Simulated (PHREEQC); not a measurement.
Part of a PHREEQC output (ion-association model, phreeqc.dat) (species under 1e-09 mol/kgw left out):

```
Initial solution 1.

-----------------------------Solution composition------------------------------

	Elements           Molality       Moles

	Cl                1.200e-02   1.200e-02
	N(-3)             1.388e-02   1.388e-02
	S(6)              9.400e-04   9.400e-04

----------------------------Description of solution----------------------------

                                       pH  =   5.615      Charge balance
                                       pe  =   4.000
    Specific Conductance (µS/cm,  25°C)  = 1900
                        Density (g/cm³)  =   0.99733
                               Volume (L)  =   1.00345
                        Activity of water  =   1.000
                 Ionic strength (mol/kgw)  =   1.463e-02
                       Mass of water (kg)  =   1.000e+00
                 Total alkalinity (eq/kg)  =   2.996e-17
                       Temperature (°C)  =  25.00
                  Electrical balance (eq)  =   3.298e-16
 Percent error, 100*(Cat-|An|)/(Cat+|An|)  =   0.00
                               Iterations  =   6
                                  Total H  = 1.110680e+02
                                  Total O  = 5.550998e+01

----------------------------Distribution of species----------------------------

                                               Log       Log       Log    mole V
   Species          Molality    Activity  Molality  Activity     Gamma  cm³/mol

   H+              2.697e-06   2.429e-06    -5.569    -5.615    -0.045      0.00
   OH-             4.719e-09   4.165e-09    -8.326    -8.380    -0.054     -4.01
   H2O             5.551e+01   9.995e-01     1.744    -0.000     0.000     18.07
Cl            1.200e-02
   Cl-             1.200e-02   1.060e-02    -1.921    -1.974    -0.054     18.16
N(-3)         1.388e-02
   NH4+            1.378e-02   1.211e-02    -1.861    -1.917    -0.056     18.04
   NH4SO4-         9.279e-05   8.217e-05    -4.032    -4.085    -0.053     37.73
   NH3             2.833e-06   2.842e-06    -5.548    -5.546     0.001     24.42
S(6)          9.400e-04
   SO4-2           8.471e-04   5.266e-04    -3.072    -3.279    -0.206     14.85
   NH4SO4-         9.279e-05   8.217e-05    -4.032    -4.085    -0.053     37.73
   HSO4-           1.404e-07   1.243e-07    -6.853    -6.905    -0.053     40.36

------------------------------Saturation indices-------------------------------

  Phase               SI** log IAP   log K(298 K,   1 atm)

  H2(g)           -19.28    -22.38   -3.10  H2
  H2O(g)           -1.50     -0.00    1.50  H2O
  NH3(g)           -7.34     -5.55    1.80  NH3
  O2(g)           -44.73    -47.62   -2.89  O2

**For a gas, SI = log10(fugacity). Fugacity = pressure * phi / 1 atm.
  For ideal gases, phi = 1.
```

What share of the S does its main species hold, and what mean charge does dissolved S carry?

SO4-2 holds 90 % of the S; over all its species the charge per S is -1.90.

Precipitation was switched off in this run. Complexes and solids missing from the database can't appear. Rows of some solids may be left out of the saturation table. The pe isn't typed and stays at its default of 4, so the indices of metals, sulfur and redox gases mean little.
